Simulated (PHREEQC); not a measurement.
Part of a PHREEQC output (ion-association model, wateq4f.dat) (species under 1e-09 mol/kgw left out):

```
Initial solution 1.

-----------------------------Solution composition------------------------------

	Elements           Molality       Moles

	Na                1.700e-02   1.700e-02
	Si                1.700e-06   1.700e-06

----------------------------Description of solution----------------------------

                                       pH  =  12.341      Charge balance
                                       pe  =   4.000
                        Activity of water  =   0.999
                 Ionic strength (mol/kgw)  =   1.700e-02
                       Mass of water (kg)  =   1.000e+00
                 Total alkalinity (eq/kg)  =   1.700e-02
                       Temperature (°C)  =  20.00
                  Electrical balance (eq)  =   2.429e-17
 Percent error, 100*(Cat-|An|)/(Cat+|An|)  =   0.00
                               Iterations  =  10
                                  Total H  = 1.110294e+02
                                  Total O  = 5.552322e+01

----------------------------Distribution of species----------------------------

                                               Log       Log       Log    mole V
   Species          Molality    Activity  Molality  Activity     Gamma  cm³/mol

   OH-             1.700e-02   1.489e-02    -1.770    -1.827    -0.057     (0)
   H2O             5.551e+01   9.994e-01     1.744    -0.000     0.000     18.05
Na            1.700e-02
   Na+             1.700e-02   1.498e-02    -1.770    -1.825    -0.055     (0)
Si            1.700e-06
   H3SiO4-         1.469e-06   1.291e-06    -5.833    -5.889    -0.056     (0)
   H2SiO4-2        2.257e-07   1.378e-07    -6.646    -6.861    -0.214     (0)
   H4SiO4          4.754e-09   4.773e-09    -8.323    -8.321     0.002     (0)

------------------------------Saturation indices-------------------------------

  Phase               SI** log IAP   log K(293 K,   1 atm)

  Chalcedony       -4.71     -8.32   -3.61  SiO2
  Cristobalite     -4.66     -8.32   -3.66  SiO2
  H2(g)           -32.68    -35.81   -3.13  H2
  H2O(g)           -1.64     -0.00    1.64  H2O
  O2(g)           -19.55    -22.40   -2.85  O2
  Quartz           -4.27     -8.32   -4.06  SiO2
  Silicagel        -5.25     -8.32   -3.07  SiO2
  SiO2(a)          -5.57     -8.32   -2.75  SiO2

**For a gas, SI = log10(fugacity). Fugacity = pressure * phi / 1 atm.
  For ideal gases, phi = 1.
```

Q: What share of the Si does its main species hold, and what mean charge does dissolved Si carry?

A: H3SiO4- holds 86 % of the Si; over all its species the charge per Si is -1.13.

No solid was allowed to form. Rows of some solids may be left out of the saturation table. The pe isn't typed and stays at its default of 4, so the indices of metals, sulfur and redox gases mean little.
